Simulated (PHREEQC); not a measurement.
Consider water at 25 °C with 8 mmol/kgw CuCl2, 0.88 mmol/kgw HBF4 and 1.9 mmol/kgw ZnCl2. Closed to the air; pH follows from the charge balance.

Model: ion-association model, wateq4f.dat, run in PHREEQC.

### Question
Give the saturation index SI = log(IAP/K) of Cu(OH)2 (Cu(OH)2), Atacamite (Cu2(OH)3Cl), CuF2:2H2O (CuF2:2H2O), Tenorite (CuO), before anything precipitates. Which could form?

### Answer
Cu(OH)2 -5.17; Atacamite -5.11; CuF2:2H2O -3.94; Tenorite -4.15. All of them are undersaturated. (pH 2.92.)

Real BF4- forms and hydrolyses slowly; the run takes it at equilibrium.
